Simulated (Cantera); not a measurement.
**Premixed flame**

A freely propagating, adiabatic, planar premixed flame of C₂H₆ : O₂ : N₂ = 1 : 5.07 : 19.1 (molar parts), unburnt at 375 K and 7500 Torr; multicomponent+Soret transport, grid criteria slope 0.08 and curve 0.16, no radiation.

Detailed kinetics in Cantera: GRI-Mech 3.0 (53 species, 325 reactions). Burning velocities carry a grid error of a few per cent, more on coarse grids.

| z (mm) | T (K) | u (m/s) | x C₂H₆ | x O₂ | x CH₂O | x CO | x NO₂ | x CO₂ |
|---|---|---|---|---|---|---|---|---|
| -0.304 | 376 | 0.150 | 0.0397 | 0.201 | 2.44e-7 | 1.80e-5 | <1e-8 | 8.04e-6 |
| -0.202 | 384 | 0.153 | 0.0397 | 0.201 | 2.09e-6 | 0.000116 | <1e-8 | 6.93e-5 |
| -0.152 | 409 | 0.163 | 0.0396 | 0.199 | 1.17e-5 | 0.000490 | 3.33e-8 | 0.000392 |
| -0.101 | 534 | 0.214 | 0.0377 | 0.189 | 8.14e-5 | 0.00246 | 1.99e-7 | 0.00278 |
| -0.0506 | 941 | 0.382 | 0.0256 | 0.152 | 0.000418 | 0.00991 | 7.43e-7 | 0.0146 |
| -0.0253 | 1284 | 0.526 | 0.0112 | 0.118 | 0.000747 | 0.0171 | 6.62e-7 | 0.0276 |
| 0 | 1637 | 0.674 | 0.000387 | 0.0823 | 0.000294 | 0.0226 | 8.18e-8 | 0.0458 |
| 0.0253 | 1792 | 0.735 | 1.53e-7 | 0.0680 | 8.71e-6 | 0.0142 | 3.31e-8 | 0.0617 |
| 0.0506 | 1852 | 0.757 | <1e-8 | 0.0638 | 1.82e-7 | 0.00738 | 3.84e-8 | 0.0697 |
| 0.101 | 1898 | 0.773 | <1e-8 | 0.0614 | <1e-8 | 0.00250 | 4.28e-8 | 0.0752 |
| 0.202 | 1918 | 0.780 | <1e-8 | 0.0605 | <1e-8 | 0.000567 | 3.25e-8 | 0.0774 |
| 0.405 | 1924 | 0.782 | <1e-8 | 0.0603 | <1e-8 | 0.000120 | 2.27e-8 | 0.0779 |
| 0.810 | 1924 | 0.782 | <1e-8 | 0.0603 | <1e-8 | 7.10e-5 | 2.28e-8 | 0.0779 |
x: mole fraction of selected species; z is measured from the peak of heat release.

| Quantity | Value |
|---|---|
| laminar burning velocity | 14.9 cm/s |
| thermal thickness | 0.101 mm |
| peak x(CH₂O) | 0.000775 |
| peak x(CO) | 0.0227 |
| grid points | 144 |
